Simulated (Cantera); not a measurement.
An adiabatic, constant-volume homogeneous reactor starts with C2H4 : O2 : N2 = 1 : 4.29 : 11.1 (molar parts), equivalence ratio 0.70, at 1223 K and 1800 Torr. Integrator tolerance rtol = 1e-08.

Model: GRI-Mech 3.0 (53 species, 325 reactions), integrated in Cantera. GRI-Mech 3.0 was tuned for natural gas; its chemistry of ethylene as a main component is partial and can be far from experiment. Above 3000 K some thermodynamic fits are extrapolated.

```csv
quantity,before,after
time of steepest temperature rise,0.245 ms,0.250 ms
temperature at 2.00 s,2990 K,2770 K
equilibrium temperature,2990 K,2770 K
x(C2H4) at 2.00 s,<1e-12 (gas-phase equilibrium <1e-12),<1e-12 (gas-phase equilibrium <1e-12)
x(O2) at 2.00 s,0.0740 (gas-phase equilibrium 0.0740),0.0751 (gas-phase equilibrium 0.0751)
x(CO2) at 2.00 s,0.0794 (gas-phase equilibrium 0.0794),0.0901 (gas-phase equilibrium 0.0901)
x(CH4) at 2.00 s,<1e-12 (gas-phase equilibrium <1e-12),<1e-12 (gas-phase equilibrium <1e-12)
x(CH2O) at 2.00 s,5.86e-10 (gas-phase equilibrium 5.86e-10),1.30e-10 (gas-phase equilibrium 1.30e-10)
x(CH2) at 2.00 s,<1e-12 (gas-phase equilibrium <1e-12),<1e-12 (gas-phase equilibrium <1e-12)
```

**Question.** Which change was made?
A. constant pressure in place of constant volume
B. pressure from 1800 Torr to 750 Torr
C. initial temperature 1223 to 975 K
D. C2H4 1 to 0.4 parts

**Answer.** A, constant pressure in place of constant volume
